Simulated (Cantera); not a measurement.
Predominance diagram of Mg at 1052 °C against the partial pressures of O2 and Cl2 (log10, bar). Source: NASA polynomial tables (part measured, part estimated), evaluated in Cantera. Candidates: Mg(l), MgCl2(l), MgO(s). Only these pure phases compete in this equilibrium. Not in the tables: oxide halides.

```
log p(Cl2) \ log p(O2)
        columns: -10, -9.5, -9, -8.6, -8.1, -7.6, -7.1, -6.7, -6.2, -5.7, -5.2, -4.8, -4.3, -3.8, -3.3, -2.9, -2.4, -1.9, -1.4, -1, -0.5, 0
      0  A A A A A A A A A A A A A A A A A A A A B B
     -2  A A A A A A A A A A A A B B B B B B B B B B
     -4  A A A B B B B B B B B B B B B B B B B B B B
     -6  B B B B B B B B B B B B B B B B B B B B B B
     -8  B B B B B B B B B B B B B B B B B B B B B B
    -10  B B B B B B B B B B B B B B B B B B B B B B
    -12  B B B B B B B B B B B B B B B B B B B B B B
    -14  B B B B B B B B B B B B B B B B B B B B B B
    -16  B B B B B B B B B B B B B B B B B B B B B B
    -18  B B B B B B B B B B B B B B B B B B B B B B
    -20  B B B B B B B B B B B B B B B B B B B B B B
    -22  B B B B B B B B B B B B B B B B B B B B B B
    -24  B B B B B B B B B B B B B B B B B B B B B B
    -26  B B B B B B B B B B B B B B B B B B B B B B
```

A: MgCl2(l); B: MgO(s).
